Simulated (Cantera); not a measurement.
Input (Python, Cantera) and output of one run.

```python
import numpy as np
import cantera as ct

gas_names = [...]  # 91 gases of nasa_gas.yaml made of C, Cl, H
cond_names = """
    C(gr) C6H6(L) C7H8(L) C8H18(L),n-octa
""".split()


# ... load() reads the species with a 1 bar reference pressure and builds the phases ...
atoms = {
    'CCl4': {'C': 1, 'CL': 4},
    'CH4': {'C': 1, 'H': 4},
}
top_T = {'C(gr)': 4500}  # K; cautious upper limits of use, not melting points


# ... equilibrate(T, P, feed) seeds the gas with the atoms and calls Mixture.equilibrate('TP', solver="vcs", rtol=1e-11, max_steps=5000) ...
results = []
feed = {'CCl4': 1, 'CH4': 0.17}  # mol
T = 1875  # K
for P in [1, 5.2, 27, 140, 720, 3700, 19000, 100000]:
    mix = equilibrate(T, P, feed)
    results.append((T, P, feed, dict(zip(mix.species_names, mix.species_moles))))

top = {s: max(r[3][s] / sum(r[3][g] for g in gas_names) for r in results) for s in gas_names}
cols = sorted((s for s in top if top[s] > 1e-06), key=lambda s: -top[s])[:9]
seen = [c for c in cond_names if any(r[3].get(c, 0) > 1e-12 for r in results)]
print("log10 of partial pressures in bar; condensed amounts in mol")
print(f"{'P/Pa':>10s}" + "".join(f"{s[:9]:>10s}" for s in cols + seen))
for T, P, feed, n in results:
    ng = sum(n[g] for g in gas_names)
    print(f"{P:10.4g}" + "".join(f"{np.log10(max(n[s] / ng * P / 1e5, 1e-99)):10.3f}" for s in cols)
          + "".join(f"{n.get(c, 0):10.4g}" for c in seen))
```

Output:

```
log10 of partial pressures in bar; condensed amounts in mol
      P/Pa        CL       CL2       HCL         H        H2     C2CL2      CCL3      CCL4      CCL2     C(gr)
         1    -5.080    -9.453    -5.794    -7.202    -8.037   -13.006   -18.465   -23.184   -14.100      1.17
       5.2    -4.365    -8.023    -5.058    -7.181    -7.996   -11.576   -16.320   -20.324   -12.670      1.17
        27    -3.650    -6.594    -4.339    -7.176    -7.986   -10.147   -14.176   -17.465   -11.240      1.17
       140    -2.938    -5.169    -3.622    -7.171    -7.976    -8.722   -12.039   -14.616    -9.816      1.17
       720    -2.238    -3.770    -2.902    -7.151    -7.936    -7.323    -9.940   -11.818    -8.417      1.17
      3700    -1.576    -2.446    -2.161    -7.073    -7.778    -5.999    -7.955    -9.171    -7.093      1.17
   1.9e+04    -1.004    -1.301    -1.389    -6.873    -7.380    -4.854    -6.237    -6.880    -5.947      1.17
     1e+05    -0.525    -0.343    -0.607    -6.570    -6.773    -3.896    -4.800    -4.964    -4.990     1.169
```

Method: chemical equilibrium by Gibbs-energy minimisation in Cantera with the NASA 1993 tables (ideal gas, pure condensed phases).
